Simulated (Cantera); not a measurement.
A Cantera script and what it prints.

```python
import numpy as np
import cantera as ct

gas_names = """
    CL CLO CL2 H HCL HNO HNO2 HNO3 HOCL HO2 H2 H2O H2O2 N NH NH2 NH3 NH2OH NO NO2 NO3 N2 N2H2 N2H4 N2O O
    OH O2 O3 Ti TiCL TiCL2 TiCL3 TiCL4 TiO TiOCL TiOCL2 TiO2
""".split()
cond_names = """
    H2O(s) H2O(L) NH4CL(a) NH4CL(b) Ti(a) Ti(b) Ti(L) TiCL2(s) TiCL3(s) TiCL4(L) TiN(s) TiN(L) TiO(a)
    TiO(b) TiO(L) TiO2(ru) TiO2(L) Ti2O3(a) Ti2O3(b) Ti2O3(L) Ti3O5(a) Ti3O5(b) Ti3O5(L) Ti4O7(s)
    Ti4O7(L)
""".split()


# ... load() reads the species with a 1 bar reference pressure and builds the phases ...
atoms = {
    'TiCl4': {'Ti': 1, 'CL': 4},
    'O2': {'O': 2},
    'H2': {'H': 2},
    'NH3': {'N': 1, 'H': 3},
}
top_T = {'TiCL2(s)': 1300, 'TiCL3(s)': 1000}  # K; cautious upper limits of use, not melting points


# ... equilibrate(T, P, feed) seeds the gas with the atoms and calls Mixture.equilibrate('TP', solver="vcs", rtol=1e-11, max_steps=5000) ...
results = []
feed = {'TiCl4': 1, 'O2': 0.088, 'H2': 47, 'NH3': 12}  # mol
P = 190  # Pa
for T in [1148, 1223, 1298, 1373, 1448, 1523, 1598, 1673, 1748, 1823, 1898, 1973, 2048]:
    mix = equilibrate(T, P, feed)
    results.append((T, P, feed, dict(zip(mix.species_names, mix.species_moles))))

top = {s: max(r[3][s] / sum(r[3][g] for g in gas_names) for r in results) for s in gas_names}
cols = sorted((s for s in top if top[s] > 0.0001), key=lambda s: -top[s])[:8]
seen = [c for c in cond_names if any(r[3].get(c, 0) > 1e-12 for r in results)]
print("log10 of partial pressures in bar; condensed amounts in mol")
print(f"{'T/K':>10s}" + "".join(f"{s[:9]:>10s}" for s in cols + seen))
for T, P, feed, n in results:
    ng = sum(n[g] for g in gas_names)
    print(f"{T:10.4g}" + "".join(f"{np.log10(max(n[s] / ng * P / 1e5, 1e-99)):10.3f}" for s in cols)
          + "".join(f"{n.get(c, 0):10.4g}" for c in seen))
```

Output:

```
log10 of partial pressures in bar; condensed amounts in mol
       T/K        H2        N2       HCL         H        CL     TiCL2       TiO      TiCL    TiN(s)    TiO(b)    TiO(L)  Ti2O3(b)  Ti3O5(b)
      1148    -2.783    -3.837    -3.980    -8.536    -9.788   -10.974   -18.647   -17.314    0.8962         0         0         0   0.03449
      1223    -2.783    -3.837    -3.980    -7.913    -9.175   -10.187   -16.794   -15.701    0.8966         0         0         0    0.0343
      1298    -2.783    -3.837    -3.980    -7.361    -8.632    -9.494   -15.158   -14.275     0.897         0         0         0   0.03411
      1373    -2.783    -3.837    -3.980    -6.869    -8.148    -8.878   -13.721   -13.008    0.8858         0         0   0.05658         0
      1448    -2.783    -3.837    -3.980    -6.427    -7.713    -8.327   -12.440   -11.873    0.8858         0         0   0.05634         0
      1523    -2.783    -3.837    -3.981    -6.028    -7.321    -7.832   -11.288   -10.852    0.8854         0         0   0.05611         0
      1598    -2.783    -3.837    -3.982    -5.665    -6.966    -7.386   -10.248    -9.929    0.8842         0         0   0.05588         0
      1673    -2.784    -3.837    -3.983    -5.335    -6.642    -6.983    -9.303    -9.090    0.8816         0         0   0.05566         0
      1748    -2.785    -3.838    -3.986    -5.034    -6.348    -6.618    -8.443    -8.326    0.8758         0         0    0.0554         0
      1823    -2.787    -3.838    -3.992    -4.757    -6.079    -6.288    -7.655    -7.628    0.8638         0         0   0.05493         0
      1898    -2.790    -3.839    -4.001    -4.502    -5.835    -5.993    -6.932    -6.991    0.8394         0         0   0.05341         0
      1973    -2.796    -3.838    -4.017    -4.268    -5.616    -5.734    -6.348    -6.410    0.7389    0.1482         0         0         0
      2048    -2.805    -3.840    -4.045    -4.052    -5.423    -5.516    -5.826    -5.882    0.6425         0    0.1074         0         0
```

These are equilibrium values from Cantera (NASA tables, ideal gas, pure condensed phases), not measurements of a reactor. Mutual solubility and eutectic melting of coexisting phases are not modelled. The tables' values for TiCl2, TiOCl are old estimates; treat these amounts as uncertain. TiN, TiO: taken at fixed stoichiometry. Condensed phases not in the tables: solid solutions among these carbides, nitrides and lower oxides, TiOCl.
